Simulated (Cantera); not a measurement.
Carbon deposition, reforming and gasification: C₂H₆ + O₂ + N₂

Feed: 1 mol C₂H₆, 0.023 mol O₂, 11 mol N₂, at 10000 Pa.

Method: chemical equilibrium by Gibbs-energy minimisation in Cantera with the NASA 1993 tables (ideal gas, pure condensed phases). Candidate condensed phases: C, C₆H₆, C₇H₈, C₈H₁₈, H₂O; 136 gas species. Kinetics and transport are ignored.

From 823 K to 2023 K the condensed part is C(graphite). The main C-bearing gas is CH₄ at 823 K and HCN at 2023 K.

```
T (K)   x N₂   x H₂     x HCN     x CH₄     x CO  n C(graphite)
-----  -----  -----  --------  --------  -------  -------------
823    0.787  0.206   6.62e-8   0.00396  0.00254           1.91
923    0.784  0.212   5.55e-7   0.00104  0.00317           1.94
1023   0.783  0.213   3.04e-6  0.000340  0.00326           1.95
1123   0.783  0.213   1.22e-5  0.000134  0.00327           1.95
1223   0.783  0.213   3.91e-5   6.07e-5  0.00327           1.95
1323   0.783  0.213  0.000105   3.10e-5  0.00327           1.95
1423   0.783  0.213  0.000244   1.73e-5  0.00327           1.95
1523   0.783  0.213  0.000507   1.05e-5  0.00327           1.95
1623   0.783  0.213  0.000962   6.73e-6  0.00327           1.94
1723   0.782  0.213   0.00169   4.54e-6  0.00327           1.93
1823   0.781  0.212   0.00279   3.20e-6  0.00327           1.91
1923   0.780  0.210   0.00436   2.33e-6  0.00327           1.89
2023   0.779  0.208   0.00649   1.73e-6  0.00327           1.85
```
x: gas mole fraction; n: condensed amount in mol.
